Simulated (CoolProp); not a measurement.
A single-stage vapour-compression cycle with the fluid: evaporating at 253.15 K (dew point), condensing at 302.15 K (bubble point), superheat 8 K, subcooling 0 K, compressor efficiency 0.75, no pressure losses. The same conditions are run with several fluids, on thermodynamics alone (safety and materials aside).

Values from CoolProp's reference Helmholtz-energy equation of state of each fluid (R124: de Vries 1995; isobutane: Bücker 2006; R115: Lemmon 2016; ammonia: Gao 2020; R404A: Lemmon 2003; R1234ze(E): Thol 2016). Blends and air are pseudo-pure fits.

| fluid | cooling COP | pressure ratio | discharge temperature (K) | refrigerating effect (kJ/kg) | volumetric capacity (kJ/m³) |
|---|---|---|---|---|---|
| R124 | 3.10 | 6.05 | 322.0 | 121 | 562 |
| isobutane | 3.14 | 5.43 | 319.9 | 271 | [?] |
| R115 | 2.73 | 4.51 | 310.4 | [?] | [?] |
| ammonia | 3.10 | 5.96 | [?] | 1120 | 1730 |
| R404A | 2.79 | 4.64 | 325.6 | 120 | 1770 |
| R1234ze(E) | 3.05 | 5.80 | 321.0 | [?] | 726 |

Question: Complete the blanks.

Answer: 
- isobutane, volumetric capacity (kJ/m³): 541
- R115, refrigerating effect (kJ/kg): 72.2
- R115, volumetric capacity (kJ/m³): 1220
- ammonia, discharge temperature (K): 428.9
- R1234ze(E), refrigerating effect (kJ/kg): 137
